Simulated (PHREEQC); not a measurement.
0.011 g of hydrous ferric oxide (600 m²/g; 0.2 weak and 0.005 strong sites per Fe, Dzombak-Morel constants, diffuse double layer) in 1 kg of water with 0.001 mol/kgw of an inert sodium salt and 3.2e-07 mol/kgw CaCl2 and 2.2e-06 mol/kgw NaAsO2, at 25 °C; the pH is set by adding NaOH or the inert anion's acid. No oxygen is let in. The system is closed to CO2. No solid was allowed to form.

Base run: PHREEQC, ion-association model, wateq4f.dat. Each further column changes one thing. The table gives As sorbed (%).

```csv
pH,base,no electrostatic term (-no_edl),background salt from 0.001 to 0.0001 mol/kgw,oxide from 0.011 to 0.055 g/kgw
3,64.2,0.0,69.0,90.6
3.75,77.0,0.2,79.9,94.7
4.88,81.1,2.4,81.8,95.8
5.62,81.7,11.6,81.9,95.9
6.38,81.8,40.1,81.9,96.0
7.12,81.7,70.3,81.8,96.0
8.25,80.0,79.8,80.1,95.5
9,72.4,61.3,72.6,93.3
```

The oxide is taken as insoluble; below pH 4 it would dissolve.
